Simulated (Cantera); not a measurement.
Source: NASA polynomial tables (part measured, part estimated), evaluated in Cantera. Values are per mole of reaction as written; species without (g) are pure solids or liquids, kept so even where they would boil at 1 bar. VO: taken at fixed stoichiometry.

Question: Between 1675 and 2275 K, where is each reaction favourable under standard conditions?
- V2O5 + N2O(g) → 2 NO(g) + V2O4
- N2O(g) + V → VO + 2 N(g)
- N(g) + 2 V2O5 → 4 VO2(g) + NO2(g)

Answer: 
- V2O5 + N2O(g) → 2 NO(g) + V2O4: ΔG° is -47 kJ at 1675 K and -150 kJ at 2275 K; it stays negative (K > 1). ΔH° is 286 kJ and ΔS° 192 J/K at 2275 K.
- N2O(g) + V → VO + 2 N(g): ΔG° is 240 kJ at 1675 K and 156 kJ at 2275 K; it stays positive (K < 1). ΔH° is 494 kJ and ΔS° 148 J/K at 2275 K.
- N(g) + 2 V2O5 → 4 VO2(g) + NO2(g): ΔG° is 498 kJ at 1675 K and 168 kJ at 2275 K; it stays positive (K < 1). ΔH° is 1382 kJ and ΔS° 533 J/K at 2275 K.
